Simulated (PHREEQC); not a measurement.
PHREEQC input (ion-association model, phreeqc.dat):

```
SOLUTION 1
  temp 25
  units mol/kgw
  pH 7 charge
  S(6) 0.7472
  Al 0.0028
  Mn(2) 0.013
END
```

Output:

```
Initial solution 1.

-----------------------------Solution composition------------------------------

	Elements           Molality       Moles

	Al                2.800e-03   2.800e-03
	Mn(2)             1.300e-02   1.300e-02
	S(6)              7.472e-01   7.472e-01

----------------------------Description of solution----------------------------

                                       pH  =   0.237      Charge balance
                                       pe  =   4.000
    Specific Conductance (µS/cm,  25°C)  = 202705
                        Density (g/cm³)  =   1.04077
                               Volume (L)  =   1.03197
                        Activity of water  =   0.974
                 Ionic strength (mol/kgw)  =   8.680e-01
                       Mass of water (kg)  =   1.000e+00
                 Total alkalinity (eq/kg)  =  -1.460e+00
                       Temperature (°C)  =  25.00
                  Electrical balance (eq)  =   1.209e-11
 Percent error, 100*(Cat-|An|)/(Cat+|An|)  =   0.00
                               Iterations  =  14
                                  Total H  = 1.124724e+02
                                  Total O  = 5.849502e+01

----------------------------Distribution of species----------------------------

                                               Log       Log       Log    mole V
   Species          Molality    Activity  Molality  Activity     Gamma  cm³/mol

   H+              7.756e-01   5.795e-01    -0.110    -0.237    -0.127      0.00
   OH-             2.885e-14   1.701e-14   -13.540   -13.769    -0.229     -2.31
   H2O             5.551e+01   9.739e-01     1.744    -0.011     0.000     18.07
Al            2.800e-03
   AlSO4+          1.665e-03   1.051e-03    -2.779    -2.978    -0.200     (0)
   Al(SO4)2-       4.928e-04   3.110e-04    -3.307    -3.507    -0.200     (0)
   Al+3            4.891e-04   3.551e-05    -3.311    -4.450    -1.139    -40.09
   AlHSO4+2        1.531e-04   5.399e-05    -3.815    -4.268    -0.453     (0)
   AlOH+2          3.086e-09   5.927e-10    -8.511    -9.227    -0.717    -26.55
   Al(OH)2+        1.179e-14   7.808e-15   -13.928   -14.107    -0.179     (0)
   Al(OH)3         1.583e-21   1.934e-21   -20.800   -20.714     0.087     (0)
   Al(OH)4-        9.705e-27   6.125e-27   -26.013   -26.213    -0.200     (0)
H(0)          3.893e-12
   H2              1.947e-12   2.377e-12   -11.711   -11.624     0.087     28.61
Mn(2)         1.300e-02
   Mn+2            1.007e-02   2.152e-03    -1.997    -2.667    -0.670    -16.10
   MnSO4           2.932e-03   3.581e-03    -2.533    -2.446     0.087     22.54
   MnOH+           1.432e-13   9.296e-14   -12.844   -13.032    -0.188     (0)
   Mn(OH)3-        2.495e-37   1.619e-37   -36.603   -36.791    -0.188     (0)
O(0)          0.000e+00
   O2              0.000e+00   0.000e+00   -69.242   -69.155     0.087     30.40
S(6)          7.472e-01
   HSO4-           6.843e-01   5.273e-01    -0.165    -0.278    -0.113     41.05
   SO4-2           5.717e-02   9.359e-03    -1.243    -2.029    -0.786     17.91
   MnSO4           2.932e-03   3.581e-03    -2.533    -2.446     0.087     22.54
   AlSO4+          1.665e-03   1.051e-03    -2.779    -2.978    -0.200     (0)
   Al(SO4)2-       4.928e-04   3.110e-04    -3.307    -3.507    -0.200     (0)
   AlHSO4+2        1.531e-04   5.399e-05    -3.815    -4.268    -0.453     (0)

------------------------------Saturation indices-------------------------------

  Phase               SI** log IAP   log K(298 K,   1 atm)

  Al(OH)3(a)      -14.57     -3.77   10.80  Al(OH)3
  Gibbsite        -11.88     -3.77    8.11  Al(OH)3
  H2(g)            -8.52    -11.62   -3.10  H2
  H2O(g)           -1.51     -0.01    1.50  H2O
  Hausmannite     -59.18      1.85   61.03  Mn3O4
  Manganite       -23.32      2.02   25.34  MnOOH
  O2(g)           -66.26    -69.16   -2.89  O2
  Pyrochroite     -17.42     -2.22   15.20  Mn(OH)2
  Pyrolusite      -35.13      6.25   41.38  MnO2:H2O

**For a gas, SI = log10(fugacity). Fugacity = pressure * phi / 1 atm.
  For ideal gases, phi = 1.
```

This is a speciation only: nothing precipitates in the calculation. Ionic strength above about 0.7 mol/kgw puts this run outside the model's range. Complexes and solids missing from the database can't appear. Rows of some solids may be left out of the saturation table. The pe isn't typed and stays at its default of 4, so the indices of metals, sulfur and redox gases mean little.
